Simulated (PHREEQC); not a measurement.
A solution holds 0.14 mol CuSO4, 0.0072 mol H3AsO4, 0.0003 mol NaHCO3 and 0.00034 mol NaCl per kg of water, at 90 °C. Closed to the air; pH follows from the charge balance.

All values are PHREEQC results (ion-association model, wateq4f.dat), not measurements.

This is a speciation only: nothing precipitates in the calculation.

Question: What pH, ionic strength does the model give?

Answer: pH 3.30; ionic strength 0.276 mol/kgw.

Question: In which forms is Na present?

Answer: Na+ 91 %, NaSO4- 9.0 % of the Na.

Complexes and solids missing from the database can't appear. At this temperature some constants are extrapolated from 25 °C, and those without enthalpy data are left unchanged. The database has no arsenate complexes of Cu.
